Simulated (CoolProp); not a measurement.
The fluid at 278.04 K and 0.215 MPa (gas) is heated at constant pressure to 290.4 K. The same conditions are run with several fluids, on thermodynamics alone (safety and materials aside).

The numbers come from the reference Helmholtz-energy equation of state of each fluid (R407C: Lemmon 2003; CHF3 (R23): Penoncello 2003; C2F6 (R116): Lemmon 2006; CF4 (R14): Platzer 1990; R507A: Lemmon 2003) in CoolProp. The equations of Platzer and Polt are older, rougher fits. Blends and air are pseudo-pure fits.

**Question.** Rank R407C, CHF3 (R23), C2F6 (R116), CF4 (R14), R507A by heat (kJ/kg), highest first.

**Answer.** R507A (10.8), R407C (10.5), C2F6 (R116) (9.40), CHF3 (R23) (9.01), CF4 (R14) (8.39)

```
fluid        final density (kg/m³)
-----------  ---------------------
R407C                         7.98
CHF3 (R23)                    6.35
C2F6 (R116)                   12.6
CF4 (R14)                     7.91
R507A                         9.16
```
